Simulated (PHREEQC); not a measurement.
Part of a PHREEQC output (ion-association model, wateq4f.dat) (species under 1e-09 mol/kgw left out):

```
Initial solution 1.

-----------------------------Solution composition------------------------------

	Elements           Molality       Moles

	Cl                6.900e-04   6.900e-04
	F                 6.900e-03   6.900e-03
	K                 6.900e-04   6.900e-04
	S(6)              6.200e-02   6.200e-02
	Zn                6.200e-02   6.200e-02

----------------------------Description of solution----------------------------

                                       pH  =   2.884      Charge balance
                                       pe  =   4.000
                        Activity of water  =   0.998
                 Ionic strength (mol/kgw)  =   1.307e-01
                       Mass of water (kg)  =   1.000e+00
                 Total alkalinity (eq/kg)  =  -6.900e-03
                       Temperature (°C)  =  25.00
                  Electrical balance (eq)  =   1.563e-13
 Percent error, 100*(Cat-|An|)/(Cat+|An|)  =   0.00
                               Iterations  =  17
                                  Total H  = 1.110193e+02
                                  Total O  = 5.575422e+01

----------------------------Distribution of species----------------------------

                                               Log       Log       Log    mole V
   Species          Molality    Activity  Molality  Activity     Gamma  cm³/mol

   H+              1.605e-03   1.308e-03    -2.794    -2.884    -0.089      0.00
   H2O             5.551e+01   9.983e-01     1.744    -0.001     0.000     18.07
Cl            6.900e-04
   Cl-             6.686e-04   4.976e-04    -3.175    -3.303    -0.128     (0)
   ZnCl+           2.138e-05   1.603e-05    -4.670    -4.795    -0.125     (0)
   ZnCl2           8.105e-09   8.353e-09    -8.091    -8.078     0.013     (0)
F             6.900e-03
   HF              3.698e-03   3.811e-03    -2.432    -2.419     0.013     (0)
   F-              2.623e-03   1.943e-03    -2.581    -2.711    -0.130     (0)
   ZnF+            4.286e-04   3.286e-04    -3.368    -3.483    -0.115     (0)
   HF2-            3.836e-05   2.842e-05    -4.416    -4.546    -0.130     (0)
   H2F2            3.673e-05   3.785e-05    -4.435    -4.422     0.013     (0)
K             6.900e-04
   K+              6.510e-04   4.845e-04    -3.186    -3.315    -0.128     (0)
   KSO4-           3.904e-05   3.014e-05    -4.408    -4.521    -0.112     (0)
S(6)          6.200e-02
   SO4-2           2.601e-02   8.855e-03    -1.585    -2.053    -0.468     (0)
   ZnSO4           2.411e-02   2.485e-02    -1.618    -1.605     0.013     (0)
   Zn(SO4)2-2      5.178e-03   1.788e-03    -2.286    -2.748    -0.462     (0)
   HSO4-           1.485e-03   1.126e-03    -2.828    -2.949    -0.120     (0)
   KSO4-           3.904e-05   3.014e-05    -4.408    -4.521    -0.112     (0)
Zn            6.200e-02
   Zn+2            3.226e-02   1.197e-02    -1.491    -1.922    -0.431     (0)
   ZnSO4           2.411e-02   2.485e-02    -1.618    -1.605     0.013     (0)
   Zn(SO4)2-2      5.178e-03   1.788e-03    -2.286    -2.748    -0.462     (0)
   ZnF+            4.286e-04   3.286e-04    -3.368    -3.483    -0.115     (0)
   ZnCl+           2.138e-05   1.603e-05    -4.670    -4.795    -0.125     (0)
   ZnOH+           1.307e-08   1.002e-08    -7.884    -7.999    -0.115     (0)
   ZnCl2           8.105e-09   8.353e-09    -8.091    -8.078     0.013     (0)

------------------------------Saturation indices-------------------------------

  Phase               SI** log IAP   log K(298 K,   1 atm)

  Bianchite        -2.21     -3.98   -1.76  ZnSO4:6H2O
  Goslarite        -2.02     -3.98   -1.96  ZnSO4:7H2O
  H2(g)           -13.77    -16.92   -3.15  H2
  H2O(g)           -1.51     -0.00    1.51  H2O
  O2(g)           -55.65    -58.55   -2.89  O2
  Zincite(c)       -7.30      3.84   11.14  ZnO
  Zincosite        -6.98     -3.97    3.01  ZnSO4
  Zn(OH)2-a        -8.61      3.84   12.45  Zn(OH)2
  Zn(OH)2-b        -7.91      3.84   11.75  Zn(OH)2
  Zn(OH)2-c        -8.36      3.84   12.20  Zn(OH)2
  Zn(OH)2-e        -7.66      3.84   11.50  Zn(OH)2
  Zn(OH)2-g        -7.87      3.84   11.71  Zn(OH)2
  Zn2(OH)2SO4      -7.63     -0.13    7.50  Zn2(OH)2SO4
  Zn2(OH)3Cl      -13.70      1.50   15.20  Zn2(OH)3Cl
  Zn3O(SO4)2      -23.13     -4.11   19.02  ZnO:2ZnSO4
  Zn4(OH)6SO4     -20.84      7.56   28.40  Zn4(OH)6SO4
  Zn5(OH)8Cl2     -31.65      6.85   38.50  Zn5(OH)8Cl2
  ZnCl2           -15.56     -8.53    7.03  ZnCl2
  ZnF2             -5.82     -7.34   -1.52  ZnF2
  ZnMetal         -35.68     -9.92   25.76  Zn
  ZnO(a)           -7.47      3.84   11.31  ZnO
  ZnSO4:H2O        -3.41     -3.98   -0.57  ZnSO4:H2O

**For a gas, SI = log10(fugacity). Fugacity = pressure * phi / 1 atm.
  For ideal gases, phi = 1.
```

Task: What share of the K does its main species hold, and what mean charge does dissolved K carry?

Result: K+ holds 94 % of the K; over all its species the charge per K is 0.89.

No solid was allowed to form. Rows of some solids may be left out of the saturation table. The pe isn't typed and stays at its default of 4, so the indices of metals, sulfur and redox gases mean little.
